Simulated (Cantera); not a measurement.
**Stirred combustor or abatement burner**

A perfectly stirred reactor is fed with 6.18 % C2H6, 19.7 % O2, 74.2 % N2, equivalence ratio 1.1, at 750000 Pa; it is adiabatic with a 600 K inlet, and is followed from long to short residence time, starting on the burning branch (τ in s: 0.027, 0.016, 0.0099, 0.006, 0.0036, 0.0022, 0.0013, 0.0008, 0.00049, 0.00029, 0.00018, 0.00011, 6.5e-05).

Model: GRI-Mech 3.0 (53 species, 325 reactions), integrated in Cantera.

```
τ (s)    T (K)   x C2H6     x O2     x CH3    x CO  x CH2CO   x CH2O   x CO2
-------  -----  -------  -------  --------  ------  -------  -------  ------
0.027     2456  1.03e-7  0.00107   1.73e-6  0.0318  4.72e-8  3.85e-7  0.0854
0.016     2454  1.73e-7  0.00119   2.72e-6  0.0320  7.93e-8  6.13e-7  0.0852
0.0099    2451  2.76e-7  0.00135   4.01e-6  0.0322  1.27e-7  9.21e-7  0.0849
0.0060    2446  4.49e-7  0.00159   5.85e-6  0.0325  2.08e-7  1.38e-6  0.0846
0.0036    2439  7.34e-7  0.00193   8.36e-6  0.0330  3.41e-7  2.02e-6  0.0840
0.0022    2430  1.18e-6  0.00237   1.15e-5  0.0337  5.49e-7  2.88e-6  0.0833
0.0013    2417  1.93e-6  0.00299   1.59e-5  0.0345  9.06e-7  4.11e-6  0.0823
0.00080   2402  3.05e-6  0.00371   2.12e-5  0.0355  1.43e-6  5.65e-6  0.0811
0.00049   2384  4.81e-6  0.00460   2.83e-5  0.0368  2.27e-6  7.76e-6  0.0797
0.00029   2361  7.80e-6  0.00574   3.91e-5  0.0383  3.71e-6  1.09e-5  0.0779
0.00018   2337  1.21e-5  0.00699   5.32e-5  0.0400  5.78e-6  1.51e-5  0.0759
0.00011   2309  1.91e-5  0.00850   7.48e-5  0.0419  9.13e-6  2.15e-5  0.0736
6.5e-5    2274  3.15e-5   0.0105  0.000111  0.0443  1.49e-5  3.20e-5  0.0707
```
x: mole fraction; the columns are a selection and need not sum to one.
